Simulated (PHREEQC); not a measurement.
PHREEQC input (ion-association model, phreeqc.dat):

```
SOLUTION 1
  temp 55
  units mol/kgw
  pH 7 charge
  S(6) 0.611
  Li 0.102
END
```

Output (species under 1e-08 mol/kgw left out):

```
Initial solution 1.

-----------------------------Solution composition------------------------------

	Elements           Molality       Moles

	Li                1.020e-01   1.020e-01
	S(6)              6.110e-01   6.110e-01

----------------------------Description of solution----------------------------

                                       pH  =   0.394      Charge balance
                                       pe  =   4.000
    Specific Conductance (µS/cm,  55°C)  = 265581
                        Density (g/cm³)  =   1.02032
                               Volume (L)  =   1.03941
                        Activity of water  =   0.979
                 Ionic strength (mol/kgw)  =   6.734e-01
                       Mass of water (kg)  =   1.000e+00
                 Total alkalinity (eq/kg)  =  -1.120e+00
                       Temperature (°C)  =  55.00
                  Electrical balance (eq)  =   6.769e-10
 Percent error, 100*(Cat-|An|)/(Cat+|An|)  =   0.00
                               Iterations  =   9
                                  Total H  = 1.121324e+02
                                  Total O  = 5.795022e+01

----------------------------Distribution of species----------------------------

                                               Log       Log       Log    mole V
   Species          Molality    Activity  Molality  Activity     Gamma  cm³/mol

   H+              5.426e-01   4.041e-01    -0.266    -0.394    -0.128      0.00
   H2O             5.551e+01   9.787e-01     1.744    -0.009     0.000     18.28
Li            1.020e-01
   Li+             9.962e-02   6.770e-02    -1.002    -1.169    -0.168     -1.18
   LiSO4-          2.378e-03   1.545e-03    -2.624    -2.811    -0.187     (0)
S(6)          6.110e-01
   HSO4-           5.774e-01   4.238e-01    -0.238    -0.373    -0.134     42.22
   SO4-2           3.118e-02   5.229e-03    -1.506    -2.282    -0.775     20.02
   LiSO4-          2.378e-03   1.545e-03    -2.624    -2.811    -0.187     (0)

------------------------------Saturation indices-------------------------------

  Phase               SI** log IAP   log K(328 K,   1 atm)

  H2(g)            -8.92    -12.05   -3.14  H2
  H2O(g)           -0.82     -0.01    0.81  H2O
  O2(g)           -56.44    -59.49   -3.05  O2

**For a gas, SI = log10(fugacity). Fugacity = pressure * phi / 1 atm.
  For ideal gases, phi = 1.
```

This is a speciation only: nothing precipitates in the calculation. Species that the database lacks are ignored. Constants without temperature data keep their 25 °C values here. Rows of some solids may be left out of the saturation table. The pe isn't typed and stays at its default of 4, so the indices of metals, sulfur and redox gases mean little. Solids whose constants lack an enthalpy keep their 25 °C log K in the table.
